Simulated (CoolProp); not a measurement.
CHF3 (R23) at 346.78 K and 0.294 MPa is throttled through a valve to 0.0877 MPa with no heat exchange. Each further row changes one setting.

Computed with CoolProp (reference Helmholtz-energy equation of state, Penoncello 2003).

```json
[
 {"case": "as stated", "temperature change (K)": "[?]", "final density (kg/m³)": "[?]"},
 {"case": "outlet pressure 0.0263 MPa", "temperature change (K)": "[?]", "final density (kg/m³)": "[?]"},
 {"case": "outlet pressure 0.114 MPa", "temperature change (K)": "[?]", "final density (kg/m³)": "[?]"}
]
```

Task: Complete the blanks.

Result: 
- as stated, temperature change (K): -1.7
- as stated, final density (kg/m³): 2.15
- outlet pressure 0.0263 MPa, temperature change (K): -2.2
- outlet pressure 0.0263 MPa, final density (kg/m³): 0.644
- outlet pressure 0.114 MPa, temperature change (K): -1.5
- outlet pressure 0.114 MPa, final density (kg/m³): 2.79
